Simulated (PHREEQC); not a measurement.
Predominance of Cu at 40 °C: total Cu 1e-05 mol/kgw, in an inert sodium salt; pH is set by adding NaOH or an inert acid, and the ionic strength runs from 0.010 to 0.44 mol/kgw over the map. No CO2 enters from the air. The second axis is log10 of total C(4) in mol/kgw; Cu is present as Cu(2), under 0.21 atm of O2. Solids allowed: Tenorite, Malachite. Others were left out.  Each point names the form that holds most of the Cu.

The numbers come from PHREEQC with the ion-association model, wateq4f.dat.

```
log total C(4) | pH from 1 to 9 in steps of 0.5
    -1 | a a a a a a a a a d d e c c c b b
  -1.5 | a a a a a a a a a d d e c c c b b
    -2 | a a a a a a a a a a a c c c b b b
  -2.5 | a a a a a a a a a a a c c b b b b
    -3 | a a a a a a a a a a a b b b b b b
  -3.5 | a a a a a a a a a a a b b b b b b
    -4 | a a a a a a a a a a a b b b b b b
  -4.5 | a a a a a a a a a a a b b b b b b
    -5 | a a a a a a a a a a a b b b b b b
  -5.5 | a a a a a a a a a a a b b b b b b
    -6 | a a a a a a a a a a a b b b b b b
  -6.5 | a a a a a a a a a a a b b b b b b
    -7 | a a a a a a a a a a a b b b b b b
```

Key: a = Cu+2, b = Tenorite (solid), c = Malachite (solid), d = CuHCO3+, e = CuCO3 (aq).

Phases and species missing from the database can't appear, and slow reactions may keep a real system off this map. Away from 25 °C the constants follow the database's enthalpies or fits; those with neither stay at their 25 °C values.
